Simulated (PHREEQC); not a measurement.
PHREEQC input (ion-association model, phreeqc.dat):

```
SOLUTION 1
  temp 20
  units mmol/kgw
  pH 7 charge
  Br 0.97
  Li 4.97
  B 0.48
  Na 0.24
  Cl 4
END
```

Output (species under 1e-10 mol/kgw left out):

```
Initial solution 1.

-----------------------------Solution composition------------------------------

	Elements           Molality       Moles

	B                 4.800e-04   4.800e-04
	Br                9.700e-04   9.700e-04
	Cl                4.000e-03   4.000e-03
	Li                4.970e-03   4.970e-03
	Na                2.400e-04   2.400e-04

----------------------------Description of solution----------------------------

                                       pH  =   9.204      Charge balance
                                       pe  =   4.000
    Specific Conductance (µS/cm,  20°C)  = 493
                        Density (g/cm³)  =   0.99839
                               Volume (L)  =   1.00190
                        Activity of water  =   1.000
                 Ionic strength (mol/kgw)  =   5.210e-03
                       Mass of water (kg)  =   1.000e+00
                 Total alkalinity (eq/kg)  =   2.400e-04
                       Temperature (°C)  =  20.00
                  Electrical balance (eq)  =  -8.338e-18
 Percent error, 100*(Cat-|An|)/(Cat+|An|)  =  -0.00
                               Iterations  =   7
                                  Total H  = 1.110137e+02
                                  Total O  = 5.550767e+01

----------------------------Distribution of species----------------------------

                                               Log       Log       Log    mole V
   Species          Molality    Activity  Molality  Activity     Gamma  cm³/mol

   OH-             1.182e-05   1.094e-05    -4.927    -4.961    -0.034     -4.29
   H+              6.705e-10   6.256e-10    -9.174    -9.204    -0.030      0.00
   H2O             5.551e+01   9.998e-01     1.744    -0.000     0.000     18.05
B             4.800e-04
   H3BO3           2.518e-04   2.521e-04    -3.599    -3.598     0.001     38.83
   H2BO3-          2.282e-04   2.114e-04    -3.642    -3.675    -0.033     (0)
Br            9.700e-04
   Br-             9.700e-04   8.968e-04    -3.013    -3.047    -0.034     24.34
Cl            4.000e-03
   Cl-             4.000e-03   3.703e-03    -2.398    -2.431    -0.034     17.94
Li            4.970e-03
   Li+             4.970e-03   4.617e-03    -2.304    -2.336    -0.032     -1.23
Na            2.400e-04
   Na+             2.400e-04   2.225e-04    -3.620    -3.653    -0.033     -1.70

------------------------------Saturation indices-------------------------------

  Phase               SI** log IAP   log K(293 K,   1 atm)

  H2(g)           -26.45    -29.54   -3.09  H2
  H2O(g)           -1.63     -0.00    1.63  H2O
  Halite           -7.65     -6.08    1.57  NaCl
  O2(g)           -32.10    -34.95   -2.85  O2

**For a gas, SI = log10(fugacity). Fugacity = pressure * phi / 1 atm.
  For ideal gases, phi = 1.
```

Precipitation was switched off in this run. Rows of some solids may be left out of the saturation table. The pe isn't typed and stays at its default of 4, so the indices of metals, sulfur and redox gases mean little. The printed conductance leaves out ions that have no diffusion coefficient in the database.
